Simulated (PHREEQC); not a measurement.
Part of a PHREEQC output (ion-association model, wateq4f.dat) (species under 1e-09 mol/kgw left out):

```
Initial solution 1.

-----------------------------Solution composition------------------------------

	Elements           Molality       Moles

	F                 2.660e-02   2.660e-02
	N(-3)             2.100e-02   2.100e-02

----------------------------Description of solution----------------------------

                                       pH  =   4.228      Charge balance
                                       pe  =   4.000
                        Activity of water  =   0.999
                 Ionic strength (mol/kgw)  =   2.106e-02
                       Mass of water (kg)  =   1.000e+00
                 Total alkalinity (eq/kg)  =  -5.600e-03
                       Temperature (°C)  =  85.00
                  Electrical balance (eq)  =  -1.283e-16
 Percent error, 100*(Cat-|An|)/(Cat+|An|)  =  -0.00
                               Iterations  =   7
                                  Total H  = 1.111020e+02
                                  Total O  = 5.550622e+01

----------------------------Distribution of species----------------------------

                                               Log       Log       Log    mole V
   Species          Molality    Activity  Molality  Activity     Gamma  cm³/mol

   H+              6.759e-05   5.912e-05    -4.170    -4.228    -0.058      0.00
   OH-             6.031e-09   5.115e-09    -8.220    -8.291    -0.072     (0)
   H2O             5.551e+01   9.992e-01     1.744    -0.000     0.000     18.60
F             2.660e-02
   F-              2.062e-02   1.749e-02    -1.686    -1.757    -0.072     (0)
   HF              5.082e-03   5.106e-03    -2.294    -2.292     0.002     (0)
   HF2-            4.440e-04   3.766e-04    -3.353    -3.424    -0.072     (0)
   H2F2            6.234e-06   6.265e-06    -5.205    -5.203     0.002     (0)
N(-3)         2.100e-02
   NH4+            2.099e-02   1.789e-02    -1.678    -1.748    -0.070     (0)
   NH3             5.707e-06   5.707e-06    -5.244    -5.244     0.000     (0)

------------------------------Saturation indices-------------------------------

  Phase               SI** log IAP   log K(358 K,   1 atm)

  H2(g)           -16.46    -19.82   -3.37  H2
  H2O(g)           -0.22     -0.00    0.22  H2O
  NH3(g)           -6.01     -5.24    0.77  NH3
  O2(g)           -33.51    -36.62   -3.11  O2

**For a gas, SI = log10(fugacity). Fugacity = pressure * phi / 1 atm.
  For ideal gases, phi = 1.
```

Q: What share of the F does its main species hold, and what mean charge does dissolved F carry?

A: F- holds 78 % of the F; over all its species the charge per F is -0.79.

This is a speciation only: nothing precipitates in the calculation. Away from 25 °C the constants follow the database's enthalpies or fits; those with neither stay at their 25 °C values. Rows of some solids may be left out of the saturation table. The pe isn't typed and stays at its default of 4, so the indices of metals, sulfur and redox gases mean little. Solids whose constants lack an enthalpy keep their 25 °C log K in the table.
